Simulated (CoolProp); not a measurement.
The fluid at 293.15 K and 11.3 MPa is throttled through a valve to 5.65 MPa with no heat exchange. The same conditions are run with several fluids, on thermodynamics alone (safety and materials aside).

Values from CoolProp's reference Helmholtz-energy equation of state of each fluid (ethylbenzene: Zhou 2012; R1123: Akasaka 2020; 1-butene: Lemmon 2005; hydrogen chloride: Thol 2018; propylene glycol: Eisenbach 2021).

```tsv
fluid	temperature change (K)	final density (kg/m³)
ethylbenzene	+2.7	869
R1123	-0.5	1070
1-butene	+1.9	601
hydrogen chloride	-1.7	860
propylene glycol	+1.7	1040
```
